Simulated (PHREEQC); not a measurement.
Part of a PHREEQC output (ion-association model, wateq4f.dat) (species under 1e-09 mol/kgw left out):

```
Initial solution 1.

-----------------------------Solution composition------------------------------

	Elements           Molality       Moles

	Ni                3.700e-03   3.700e-03
	S(6)              7.770e-02   7.770e-02

----------------------------Description of solution----------------------------

                                       pH  =   1.136      Charge balance
                                       pe  =   4.000
                        Activity of water  =   0.997
                 Ionic strength (mol/kgw)  =   1.148e-01
                       Mass of water (kg)  =   1.000e+00
                 Total alkalinity (eq/kg)  =  -1.480e-01
                       Temperature (°C)  =  25.00
                  Electrical balance (eq)  =  -1.270e-10
 Percent error, 100*(Cat-|An|)/(Cat+|An|)  =  -0.00
                               Iterations  =   8
                                  Total H  = 1.111604e+02
                                  Total O  = 5.581702e+01

----------------------------Distribution of species----------------------------

                                               Log       Log       Log    mole V
   Species          Molality    Activity  Molality  Activity     Gamma  cm³/mol

   H+              8.923e-02   7.314e-02    -1.049    -1.136    -0.086      0.00
   H2O             5.551e+01   9.971e-01     1.744    -0.001     0.000     18.07
Ni            3.700e-03
   Ni+2            2.585e-03   9.255e-04    -2.588    -3.034    -0.446     (0)
   NiSO4           1.114e-03   1.144e-03    -2.953    -2.942     0.011     (0)
   Ni(SO4)2-2      1.088e-06   3.895e-07    -5.963    -6.409    -0.446     (0)
S(6)          7.770e-02
   HSO4-           5.877e-02   4.508e-02    -1.231    -1.346    -0.115     (0)
   SO4-2           1.781e-02   6.340e-03    -1.749    -2.198    -0.449     (0)
   NiSO4           1.114e-03   1.144e-03    -2.953    -2.942     0.011     (0)
   Ni(SO4)2-2      1.088e-06   3.895e-07    -5.963    -6.409    -0.446     (0)

------------------------------Saturation indices-------------------------------

  Phase               SI** log IAP   log K(298 K,   1 atm)

  Bunsenite       -13.21     -0.76   12.45  NiO
  H2(g)           -10.27    -13.42   -3.15  H2
  H2O(g)           -1.51     -0.00    1.51  H2O
  Morenosite       -2.88     -5.24   -2.36  NiSO4:7H2O
  Ni(OH)2         -11.56     -0.76   10.80  Ni(OH)2
  Ni4(OH)6SO4     -39.53     -7.53   32.00  Ni4(OH)6SO4
  O2(g)           -62.65    -65.54   -2.89  O2
  Retgersite       -3.20     -5.24   -2.04  NiSO4:6H2O

**For a gas, SI = log10(fugacity). Fugacity = pressure * phi / 1 atm.
  For ideal gases, phi = 1.
```

Problem. What share of the Ni does its main species hold, and what mean charge does dissolved Ni carry?

Solution. Ni+2 holds 70 % of the Ni; over all its species the charge per Ni is 1.40.

Precipitation was switched off in this run. Rows of some solids may be left out of the saturation table. The pe isn't typed and stays at its default of 4, so the indices of metals, sulfur and redox gases mean little.
